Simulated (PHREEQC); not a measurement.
## Nickel, zinc or cadmium bath: speciation

Solution (25 °C): 0.0014 mol CdSO4, 0.084 mol KCl and 0.0011 mol NiCl2 per kg of water. Closed to the air; pH follows from the charge balance.

Computed with PHREEQC (ion-association model, wateq4f.dat).

Q: Give the saturation index SI = log(IAP/K) of CdOHCl (CdOHCl), Morenosite (NiSO4:7H2O), Ni(OH)2 (Ni(OH)2), Cd(OH)2 (Cd(OH)2), before anything precipitates. Which could form?

A: CdOHCl -2.39; Morenosite -4.44; Ni(OH)2 -1.70; Cd(OH)2 -5.07. All of them are undersaturated. (pH 6.26.)

A positive SI says that a solid can form, not how fast.
